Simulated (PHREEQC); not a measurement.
Part of a PHREEQC output (ion-association model, phreeqc.dat) (species under 1e-09 mol/kgw left out):

```
Initial solution 1.

-----------------------------Solution composition------------------------------

	Elements           Molality       Moles

	Cl                3.500e-04   3.500e-04
	F                 3.846e-01   3.846e-01
	N(-3)             1.915e-01   1.915e-01
	Si                7.600e-04   7.600e-04

----------------------------Description of solution----------------------------

                                       pH  =   2.977      Charge balance
                                       pe  =   4.000
    Specific Conductance (µS/cm,  20°C)  = 15390
                        Density (g/cm³)  =   1.00287
                               Volume (L)  =   1.00809
                        Activity of water  =   0.991
                 Ionic strength (mol/kgw)  =   1.936e-01
                       Mass of water (kg)  =   1.000e+00
                 Total alkalinity (eq/kg)  =  -1.934e-01
                       Temperature (°C)  =  20.00
                  Electrical balance (eq)  =  -2.219e-14
 Percent error, 100*(Cat-|An|)/(Cat+|An|)  =  -0.00
                               Iterations  =  17
                                  Total H  = 1.119689e+02
                                  Total O  = 5.550622e+01

----------------------------Distribution of species----------------------------

                                               Log       Log       Log    mole V
   Species          Molality    Activity  Molality  Activity     Gamma  cm³/mol

   H+              1.319e-03   1.055e-03    -2.880    -2.977    -0.097      0.00
   H2O             5.551e+01   9.913e-01     1.744    -0.004     0.000     18.05
Cl            3.500e-04
   Cl-             3.500e-04   2.519e-04    -3.456    -3.599    -0.143     18.27
F             3.846e-01
   F-              1.301e-01   9.255e-02    -0.886    -1.034    -0.148     -1.02
   HF              1.282e-01   1.340e-01    -0.892    -0.873     0.019     12.26
   HF2-            6.087e-02   4.563e-02    -1.216    -1.341    -0.125     22.18
   SiF6-2          7.600e-04   2.310e-04    -3.119    -3.636    -0.517     43.70
N(-3)         1.915e-01
   NH4+            1.915e-01   1.314e-01    -0.718    -0.881    -0.164     18.07
   NH3             4.738e-08   4.954e-08    -7.324    -7.305     0.019     24.19
Si            7.600e-04
   SiF6-2          7.600e-04   2.310e-04    -3.119    -3.636    -0.517     43.70

------------------------------Saturation indices-------------------------------

  Phase               SI** log IAP   log K(293 K,   1 atm)

  Chalcedony      -12.31    -15.92   -3.61  SiO2
  H2(g)           -13.99    -17.08   -3.09  H2
  H2O(g)           -1.64     -0.00    1.63  H2O
  NH3(g)           -9.21     -7.31    1.90  NH3
  O2(g)           -57.01    -59.87   -2.85  O2
  Quartz          -11.86    -15.92   -4.06  SiO2
  SiO2(a)         -13.17    -15.92   -2.75  SiO2

**For a gas, SI = log10(fugacity). Fugacity = pressure * phi / 1 atm.
  For ideal gases, phi = 1.
```

**Question.** What share of the F does its main species hold, and what mean charge does dissolved F carry?

**Answer.** F- holds 34 % of the F; over all its species the charge per F is -0.50.

No solid was allowed to form. SiF6-2 is the database's only silicon fluoride. Rows of some solids may be left out of the saturation table. The pe isn't typed and stays at its default of 4, so the indices of metals, sulfur and redox gases mean little. The printed conductance leaves out ions that have no diffusion coefficient in the database.
